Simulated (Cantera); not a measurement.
Cantera with NASA thermochemical tables; ideal gases at 1 bar, condensed phases pure. Values are per mole of reaction as written; species without (g) are pure solids or liquids, kept so even where they would boil at 1 bar. VN, VO: taken at fixed stoichiometry.

Between 300 and 1348 K, where is each reaction favourable under standard conditions?
- VN + OH(g) ⇌ H(g) + V + NO(g)
- N2(g) + VO ⇌ V + N2O(g)


- VN + OH(g) ⇌ H(g) + V + NO(g): ΔG° is 447 kJ at 300 K and 304 kJ at 1348 K; it stays positive (K < 1). ΔH° is 489 kJ and ΔS° 137 J/K at 1348 K.
- N2(g) + VO ⇌ V + N2O(g): ΔG° is 508 kJ at 300 K and 497 kJ at 1348 K; it stays positive (K < 1). ΔH° is 505 kJ and ΔS° 5 J/K at 1348 K.
